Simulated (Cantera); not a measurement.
Source: NASA polynomial tables (part measured, part estimated), evaluated in Cantera. Values are per mole of reaction as written; species without (g) are pure solids or liquids, kept so even where they would boil at 1 bar.

3 Hg(g) + 2 NO2(g) ⇌ 3 HgO + N2O(g)

| T (K) | ΔH° (kJ) | ΔS° (J/K) | ΔG° (kJ) | log10 K |
|---|---|---|---|---|
| 725 | -421.9 | -531.5 | -36.5 | 2.63 |
| 750 | -420.4 | -529.4 | -23.3 | 1.62 |
| 775 | -418.8 | -527.4 | -10.1 | 0.68 |
| 800 | [?] | [?] | [?] | [?] |
| 825 | -415.7 | -523.6 | 16.2 | -1.03 |
| 850 | [?] | [?] | [?] | [?] |
| 875 | -412.6 | -519.9 | 42.3 | -2.52 |
| 900 | -411.0 | -518.1 | 55.3 | -3.21 |
| 925 | -409.4 | -516.3 | 68.2 | -3.85 |
| 950 | [?] | [?] | [?] | [?] |

Problem. Fill in the missing entries.

Solution. 
- 800, ΔH° (kJ): -417.3
- 800, ΔS° (J/K): -525.5
- 800, ΔG° (kJ): 3.1
- 800, log10 K: -0.20
- 850, ΔH° (kJ): -414.2
- 850, ΔS° (J/K): -521.7
- 850, ΔG° (kJ): 29.3
- 850, log10 K: -1.80
- 950, ΔH° (kJ): -407.8
- 950, ΔS° (J/K): -514.6
- 950, ΔG° (kJ): 81.1
- 950, log10 K: -4.46
